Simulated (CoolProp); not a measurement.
A single-stage vapour-compression cycle with the fluid: evaporating at 219.15 K (dew point), condensing at 249.15 K (bubble point), superheat 0 K, subcooling 2 K, compressor efficiency 0.7, no pressure losses. The same conditions are run with several fluids, on thermodynamics alone (safety and materials aside).

Values from CoolProp's reference Helmholtz-energy equation of state of each fluid (R125: Lemmon 2005; propane: Lemmon 2009; R1234yf: Lemmon 2022; fluoroethane (R161): Wu 2012; CH2F2 (R32): Tillner-Roth 1997; carbonyl sulfide: Lemmon 2006).

| fluid | cooling COP | pressure ratio | discharge temperature (K) | refrigerating effect (kJ/kg) | volumetric capacity (kJ/m³) |
|---|---|---|---|---|---|
| R125 | 4.54 | 3.86 | 265.8 | 135 | 694 |
| propane | 4.65 | 3.64 | 277.2 | 374 | 540 |
| R1234yf | 4.61 | (withheld) | 265.9 | 160 | 305 |
| fluoroethane (R161) | 4.64 | 4.08 | (withheld) | 387 | 463 |
| CH2F2 (R32) | 4.52 | 3.88 | 315.4 | 339 | 905 |
| carbonyl sulfide | 4.58 | 3.50 | 313.0 | (withheld) | (withheld) |

Question: What belongs in the gaps?

Answer: 
- R1234yf, pressure ratio: 4.29
- fluoroethane (R161), discharge temperature (K): 296.0
- carbonyl sulfide, refrigerating effect (kJ/kg): 278
- carbonyl sulfide, volumetric capacity (kJ/m³): 794
